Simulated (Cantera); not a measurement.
A closed system holds: 1 mol CO, 0.013 mol NH3, equilibrated at 9.10 bar.

Cantera equilibrium calculation (NASA polynomials, part measured and part estimated; ideal gas, pure solids and liquids). Candidate condensed phases: C, C6H6, C7H8, C8H18, H2O; 136 gas species. Rates play no part.

log p: log10 of the partial pressure in bar; n: condensed amount in mol.

| T (K) | log p CO | log p CO2 | log p H2O | log p H2 | log p N2 | n C(graphite) |
|---|---|---|---|---|---|---|
| 625 | -2.11 | 0.94 | -0.48 | -2.21 | -0.94 | 0.509 |
| 725 | [?] | 0.93 | -0.50 | [?] | -0.94 | 0.507 |
| 825 | -0.37 | 0.92 | -0.56 | -1.29 | -0.95 | 0.496 |
| 925 | [?] | [?] | [?] | [?] | -0.98 | [?] |
| 1025 | 0.58 | 0.69 | -0.87 | -0.88 | -1.05 | 0.368 |
| 1125 | 0.81 | 0.38 | -1.20 | -0.81 | -1.14 | 0.219 |
| 1225 | 0.90 | -0.07 | -1.59 | -0.79 | -1.20 | 0.0905 |
| 1325 | 0.93 | -0.55 | -1.98 | -0.78 | -1.23 | 0.0321 |
| 1425 | 0.94 | -0.99 | -2.34 | -0.77 | -1.23 | 0.0119 |
| 1525 | 0.95 | -1.38 | -2.66 | -0.77 | -1.24 | 0.00489 |
| 1625 | 0.95 | -1.72 | -2.94 | -0.76 | -1.24 | 0.00221 |

Task: Complete the blanks.

Result: 
- 925, log p CO: 0.19
- 925, log p CO2: 0.85
- 925, log p H2O: -0.67
- 925, log p H2: -1.03
- 925, n C(graphite): 0.459
- 725, log p CO: -1.11
- 725, log p H2: -1.67
